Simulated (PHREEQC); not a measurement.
Part of a PHREEQC output (ion-association model, phreeqc.dat) (species under 1e-09 mol/kgw left out):

```
Initial solution 1.

-----------------------------Solution composition------------------------------

	Elements           Molality       Moles

	Cl                7.500e-04   7.500e-04
	K                 7.500e-04   7.500e-04
	Mn(2)             1.650e-02   1.650e-02
	S(6)              1.790e-02   1.790e-02
	Zn                1.400e-03   1.400e-03

----------------------------Description of solution----------------------------

                                       pH  =   5.509      Charge balance
                                       pe  =   4.000
    Specific Conductance (µS/cm,  89°C)  = 5420
                        Density (g/cm³)  =   0.96862
                               Volume (L)  =   1.03526
                        Activity of water  =   1.000
                 Ionic strength (mol/kgw)  =   3.772e-02
                       Mass of water (kg)  =   1.000e+00
                 Total alkalinity (eq/kg)  =   4.165e-17
                       Temperature (°C)  =  89.00
                  Electrical balance (eq)  =   1.509e-15
 Percent error, 100*(Cat-|An|)/(Cat+|An|)  =   0.00
                               Iterations  =   7
                                  Total H  = 1.110125e+02
                                  Total O  = 5.557783e+01

----------------------------Distribution of species----------------------------

                                               Log       Log       Log    mole V
   Species          Molality    Activity  Molality  Activity     Gamma  cm³/mol

   H+              3.652e-06   3.100e-06    -5.437    -5.509    -0.071      0.00
   OH-             1.507e-07   1.219e-07    -6.822    -6.914    -0.092     -4.82
   H2O             5.551e+01   9.995e-01     1.744    -0.000     0.000     18.65
Cl            7.500e-04
   Cl-             7.308e-04   5.929e-04    -3.136    -3.227    -0.091     17.16
   MnCl+           1.174e-05   9.650e-06    -4.930    -5.015    -0.085      0.38
   ZnCl+           7.442e-06   6.053e-06    -5.128    -5.218    -0.090     18.67
   ZnCl2           4.604e-09   4.645e-09    -8.337    -8.333     0.004     36.70
   MnCl2           2.476e-09   2.498e-09    -8.606    -8.602     0.004     44.91
   ZnOHCl          2.331e-09   2.351e-09    -8.632    -8.629     0.004     (0)
K             7.500e-04
   K+              6.994e-04   5.665e-04    -3.155    -3.247    -0.092     10.22
   KSO4-           5.059e-05   4.173e-05    -4.296    -4.380    -0.084     33.88
Mn(2)         1.650e-02
   Mn+2            8.440e-03   3.995e-03    -2.074    -2.398    -0.325    -20.11
   MnSO4           8.046e-03   8.116e-03    -2.094    -2.091     0.004      7.77
   MnCl+           1.174e-05   9.650e-06    -4.930    -5.015    -0.085      0.38
   MnOH+           2.954e-06   2.428e-06    -5.530    -5.615    -0.085     (0)
   MnCl2           2.476e-09   2.498e-09    -8.606    -8.602     0.004     44.91
S(6)          1.790e-02
   SO4-2           9.198e-03   4.181e-03    -2.036    -2.379    -0.342     15.26
   MnSO4           8.046e-03   8.116e-03    -2.094    -2.091     0.004      7.77
   ZnSO4           5.415e-04   5.462e-04    -3.266    -3.263     0.004     16.37
   KSO4-           5.059e-05   4.173e-05    -4.296    -4.380    -0.084     33.88
   Zn(SO4)2-2      2.791e-05   1.237e-05    -4.554    -4.908    -0.353     15.92
   HSO4-           8.214e-06   6.702e-06    -5.085    -5.174    -0.088     41.36
Zn            1.400e-03
   Zn+2            8.144e-04   3.715e-04    -3.089    -3.430    -0.341    -28.50
   ZnSO4           5.415e-04   5.462e-04    -3.266    -3.263     0.004     16.37
   Zn(SO4)2-2      2.791e-05   1.237e-05    -4.554    -4.908    -0.353     15.92
   ZnOH+           8.757e-06   7.146e-06    -5.058    -5.146    -0.088     (0)
   ZnCl+           7.442e-06   6.053e-06    -5.128    -5.218    -0.090     18.67
   ZnCl2           4.604e-09   4.645e-09    -8.337    -8.333     0.004     36.70
   ZnOHCl          2.331e-09   2.351e-09    -8.632    -8.629     0.004     (0)

------------------------------Saturation indices-------------------------------

  Phase               SI** log IAP   log K(362 K,   1 atm)

  H2(g)           -19.28    -22.40   -3.12  H2
  H2O(g)           -0.18     -0.00    0.18  H2O
  Hausmannite      -3.12     44.87   47.99  Mn3O4
  Manganite        -7.21     18.13   25.34  MnOOH
  O2(g)           -27.47    -30.59   -3.11  O2
  Pyrochroite      -6.58      8.62   15.20  Mn(OH)2
  Pyrolusite       -5.31     27.64   32.95  MnO2:H2O
  Sylvite          -7.64     -6.47    1.16  KCl
  Zn(OH)2(e)       -3.91      7.59   11.50  Zn(OH)2

**For a gas, SI = log10(fugacity). Fugacity = pressure * phi / 1 atm.
  For ideal gases, phi = 1.
```

Task: What share of the K does its main species hold, and what mean charge does dissolved K carry?

Result: K+ holds 93 % of the K; over all its species the charge per K is 0.87.

This is a speciation only: nothing precipitates in the calculation. Constants without temperature data keep their 25 °C values here. Rows of some solids may be left out of the saturation table. The pe isn't typed and stays at its default of 4, so the indices of metals, sulfur and redox gases mean little. Solids whose constants lack an enthalpy keep their 25 °C log K in the table.
